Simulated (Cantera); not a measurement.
Cantera run:

```python
import numpy as np
import cantera as ct

gas_names = """
    Br Br2 H HBr H2 Si SiBr SiBr2 SiBr3 SiBr4 SiH SiHBr3 SiH2 SiH2Br2 SiH3 SiH3Br SiH4 Si2 Si3
""".split()
cond_names = """
    Br2(cr) Br2(L) Si(cr) Si(L)
""".split()


# ... load() reads the species with a 1 bar reference pressure and builds the phases ...
atoms = {
    'Si': {'Si': 1},
    'HBr': {'H': 1, 'Br': 1},
}
top_T = {}  # K; cautious upper limits of use, not melting points


# ... equilibrate(T, P, feed) seeds the gas with the atoms and calls Mixture.equilibrate('TP', solver="vcs", rtol=1e-11, max_steps=5000) ...
results = []
feed = {'Si': 1, 'HBr': 1.4}  # mol
P = 2.1  # Pa
for T in [725, 800, 875, 950, 1025, 1100, 1175, 1250]:
    mix = equilibrate(T, P, feed)
    results.append((T, P, feed, dict(zip(mix.species_names, mix.species_moles))))

top = {s: max(r[3][s] / sum(r[3][g] for g in gas_names) for r in results) for s in gas_names}
cols = sorted((s for s in top if top[s] > 0.001), key=lambda s: -top[s])[:5]
seen = [c for c in cond_names if any(r[3].get(c, 0) > 1e-12 for r in results)]
print("log10 of partial pressures in bar; condensed amounts in mol")
print(f"{'T/K':>10s}" + "".join(f"{s[:9]:>10s}" for s in cols + seen))
for T, P, feed, n in results:
    ng = sum(n[g] for g in gas_names)
    print(f"{T:10.4g}" + "".join(f"{np.log10(max(n[s] / ng * P / 1e5, 1e-99)):10.3f}" for s in cols)
          + "".join(f"{n.get(c, 0):10.4g}" for c in seen))
```

Output:

```
log10 of partial pressures in bar; condensed amounts in mol
       T/K        H2     SiBr2     SiBr4       HBr        Br    Si(cr)
       725    -4.863    -8.336    -5.165    -6.401   -12.384    0.6543
       800    -4.878    -7.317    -5.182    -5.973   -10.928    0.6616
       875    -4.909    -6.491    -5.226    -5.636    -9.729    0.6704
       950    -4.968    -5.839    -5.343    -5.390    -8.739    0.6637
      1025    -5.053    -5.390    -5.653    -5.251    -7.946    0.6085
      1100    -5.111    -5.190    -6.293    -5.217    -7.354    0.5368
      1175    -5.120    -5.141    -7.097    -5.229    -6.898    0.5085
      1250    -5.117    -5.132    -7.868    -5.250    -6.513     0.501
```

Cantera equilibrium calculation (NASA polynomials, part measured and part estimated; ideal gas, pure solids and liquids). The tables' values for SiBr3, SiBr are old estimates; treat these amounts as uncertain.
